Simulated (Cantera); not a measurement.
Source: NASA polynomial tables (part measured, part estimated), evaluated in Cantera. Values are per mole of reaction as written; species without (g) are pure solids or liquids, kept so even where they would boil at 1 bar.

Question: Between 673 and 1873 K, where is each reaction favourable under standard conditions?
- 2 Cr + 3 N2O(g) → 3 N2(g) + Cr2O3
- 2 CrO3(g) → 3 O(g) + Cr2O3

Answer: 
- 2 Cr + 3 N2O(g) → 3 N2(g) + Cr2O3: ΔG° is -1349 kJ at 673 K and -1303 kJ at 1873 K; it stays negative (K > 1). ΔH° is -1390 kJ and ΔS° -47 J/K at 1873 K.
- 2 CrO3(g) → 3 O(g) + Cr2O3: ΔG° is 168 kJ at 673 K and 60 kJ at 1873 K; it stays positive (K < 1). ΔH° is 256 kJ and ΔS° 105 J/K at 1873 K.
